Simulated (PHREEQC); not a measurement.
PHREEQC input (ion-association model, phreeqc.dat):

```
SOLUTION 1
  temp 25
  units mol/kgw
  pH 7 charge
  S(6) 0.043
  Mg 0.043
END
```

Output (species under 1e-10 mol/kgw left out):

```
Initial solution 1.

-----------------------------Solution composition------------------------------

	Elements           Molality       Moles

	Mg                4.300e-02   4.300e-02
	S(6)              4.300e-02   4.300e-02

----------------------------Description of solution----------------------------

                                       pH  =   6.805      Charge balance
                                       pe  =   4.000
    Specific Conductance (µS/cm,  25°C)  = 4360
                        Density (g/cm³)  =   1.00222
                               Volume (L)  =   1.00295
                        Activity of water  =   0.999
                 Ionic strength (mol/kgw)  =   9.323e-02
                       Mass of water (kg)  =   1.000e+00
                 Total alkalinity (eq/kg)  =   9.841e-18
                       Temperature (°C)  =  25.00
                  Electrical balance (eq)  =   4.149e-15
 Percent error, 100*(Cat-|An|)/(Cat+|An|)  =   0.00
                               Iterations  =   7
                                  Total H  = 1.110124e+02
                                  Total O  = 5.567822e+01

----------------------------Distribution of species----------------------------

                                               Log       Log       Log    mole V
   Species          Molality    Activity  Molality  Activity     Gamma  cm³/mol

   H+              1.892e-07   1.567e-07    -6.723    -6.805    -0.082      0.00
   OH-             8.413e-08   6.452e-08    -7.075    -7.190    -0.115     -3.75
   H2O             5.551e+01   9.989e-01     1.744    -0.000     0.000     18.07
Mg            4.300e-02
   Mg+2            2.331e-02   9.654e-03    -1.632    -2.015    -0.383    -21.16
   MgSO4           1.969e-02   2.012e-02    -1.706    -1.696     0.009      5.84
   MgOH+           2.776e-07   2.234e-07    -6.557    -6.651    -0.094     (0)
S(6)          4.300e-02
   SO4-2           2.331e-02   8.890e-03    -1.632    -2.051    -0.419     15.55
   MgSO4           1.969e-02   2.012e-02    -1.706    -1.696     0.009      5.84
   HSO4-           1.725e-07   1.354e-07    -6.763    -6.868    -0.105     40.53

------------------------------Saturation indices-------------------------------

  Phase               SI** log IAP   log K(298 K,   1 atm)

  H2(g)           -21.66    -24.76   -3.10  H2
  H2O(g)           -1.50     -0.00    1.50  H2O
  O2(g)           -39.97    -42.86   -2.89  O2

**For a gas, SI = log10(fugacity). Fugacity = pressure * phi / 1 atm.
  For ideal gases, phi = 1.
```

This is a speciation only: nothing precipitates in the calculation. Rows of some solids may be left out of the saturation table. The pe isn't typed and stays at its default of 4, so the indices of metals, sulfur and redox gases mean little.
